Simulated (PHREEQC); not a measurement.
Part of a PHREEQC output (ion-association model, wateq4f.dat) (species under 1e-09 mol/kgw left out):

```
Initial solution 1.

-----------------------------Solution composition------------------------------

	Elements           Molality       Moles

	F                 5.800e-01   5.800e-01
	P                 4.600e-03   4.600e-03
	Si                5.500e-02   5.500e-02

----------------------------Description of solution----------------------------

                                       pH  =   1.042      Charge balance
                                       pe  =   4.000
                        Activity of water  =   0.994
                 Ionic strength (mol/kgw)  =   1.677e-01
                       Mass of water (kg)  =   1.000e+00
                 Total alkalinity (eq/kg)  =  -5.846e-01
                       Temperature (°C)  =  25.00
                  Electrical balance (eq)  =  -3.025e-15
 Percent error, 100*(Cat-|An|)/(Cat+|An|)  =  -0.00
                               Iterations  =  11
                                  Total H  = 1.113862e+02
                                  Total O  = 5.552462e+01

----------------------------Distribution of species----------------------------

                                               Log       Log       Log    mole V
   Species          Molality    Activity  Molality  Activity     Gamma  cm³/mol

   H+              1.127e-01   9.070e-02    -0.948    -1.042    -0.094      0.00
   H2O             5.551e+01   9.937e-01     1.744    -0.003     0.000     18.07
F             5.800e-01
   HF              1.403e-01   1.458e-01    -0.853    -0.836     0.017     (0)
   SiF6-2          5.500e-02   1.741e-02    -1.260    -1.759    -0.500     (0)
   H2F2            5.329e-02   5.539e-02    -1.273    -1.257     0.017     (0)
   F-              1.486e-03   1.072e-03    -2.828    -2.970    -0.142     (0)
   HF2-            8.314e-04   5.995e-04    -3.080    -3.222    -0.142     (0)
P             4.600e-03
   H3PO4           4.171e-03   4.335e-03    -2.380    -2.363     0.017     (0)
   H2PO4-          4.289e-04   3.246e-04    -3.368    -3.489    -0.121     (0)
Si            5.500e-02
   SiF6-2          5.500e-02   1.741e-02    -1.260    -1.759    -0.500     (0)

------------------------------Saturation indices-------------------------------

  Phase               SI** log IAP   log K(298 K,   1 atm)

  Chalcedony       -6.40     -9.96   -3.55  SiO2
  Cristobalite     -6.37     -9.96   -3.59  SiO2
  H2(g)           -10.08    -13.23   -3.15  H2
  H2O(g)           -1.51     -0.00    1.51  H2O
  O2(g)           -63.02    -65.92   -2.89  O2
  Quartz           -5.98     -9.96   -3.98  SiO2
  Silicagel        -6.94     -9.96   -3.02  SiO2
  SiO2(a)          -7.24     -9.96   -2.71  SiO2

**For a gas, SI = log10(fugacity). Fugacity = pressure * phi / 1 atm.
  For ideal gases, phi = 1.
```

### Question
What share of the F does its main species hold, and what mean charge does dissolved F carry?

### Answer
SiF6-2 holds 57 % of the F; over all its species the charge per F is -0.19.

Precipitation was switched off in this run. wateq4f.dat counts part of the HF as a dimer, H2F2, which phreeqc.dat doesn't know; its constant is uncertain. H3PO4, which wateq4f.dat lacks, is added to it with the constant of phreeqc.dat. SiF6-2 is the database's only silicon fluoride. Rows of some solids may be left out of the saturation table. The pe isn't typed and stays at its default of 4, so the indices of metals, sulfur and redox gases mean little.
